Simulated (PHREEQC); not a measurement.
Consider water at 25 °C with 0.003 mol/kgw HF, 0.00056 mol/kgw (CH3)4NF and 0.00057 mol/kgw H3PO4. Closed to the air; pH follows from the charge balance.

The numbers come from PHREEQC with the ion-association model, phreeqc.dat.

Precipitation was switched off in this run.

Predict the pH, ionic strength.

pH 2.92; ionic strength 0.00181 mol/kgw.

In which forms is P present?

H2PO4- 86 %, H3PO4 14 % of the P.

Complexes and solids missing from the database can't appear. (CH3)4N+ isn't in the database: it is added as a free cation with an ion size of 4 Å.
